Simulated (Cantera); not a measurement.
Input (Python, Cantera) and output of one run.

```python
import numpy as np
import cantera as ct

gas_names = """
    O2
""".split()
cond_names = """
    Ti4O7(s) Ti4O7(L) Ti2O3(a) Ti2O3(b) Ti2O3(L)
""".split()


# ... load() reads the species with a 1 bar reference pressure and builds the phases ...
species = {s.name: s for s in load("nasa_gas.yaml", gas_names) + load("nasa_condensed.yaml", cond_names)}
# Each term lists the table entries of one substance; the one whose range holds T is used.
reactions = {
    '2 Ti4O7 = 4 Ti2O3 + O2(g)':
        [(-2, ['Ti4O7(s)', 'Ti4O7(L)']), (4, ['Ti2O3(a)', 'Ti2O3(b)', 'Ti2O3(L)']), (1, ['O2'])],
}


def pick(names, T):
    return next(species[n] for n in names if species[n].thermo.min_temp <= T <= species[n].thermo.max_temp)


results = []
for label, terms in reactions.items():
    print(label)
    print("     T/K   dH/kJ  dS/(J/K)   dG/kJ   log10 K")
    for T in [925, 975, 1025, 1075, 1125]:
        used = [(nu, pick(names, T)) for nu, names in terms]
        dH = sum(nu * s.thermo.h(T) for nu, s in used) / 1e6
        dS = sum(nu * s.thermo.s(T) for nu, s in used) / 1e3
        dG = dH - T * dS / 1e3
        logK = -dG * 1e6 / (ct.gas_constant * T * np.log(10))
        results.append((label, T, dH, dS, dG, logK, [s.name for _, s in used]))
        print(f"{T:8g} {dH:8.1f} {dS:8.1f} {dG:8.1f} {logK:8.2f}")
```

Output:

```
2 Ti4O7 = 4 Ti2O3 + O2(g)
     T/K   dH/kJ  dS/(J/K)   dG/kJ   log10 K
     925    749.7    159.0    602.6   -34.03
     975    751.2    160.6    594.6   -31.85
    1025    752.7    162.2    586.5   -29.89
    1075    754.2    163.6    578.4   -28.10
    1125    755.7    164.9    570.2   -26.47
```

Cantera with NASA thermochemical tables; ideal gases at 1 bar, condensed phases pure. Condensed species are held in their standard states even where they would react or evaporate.
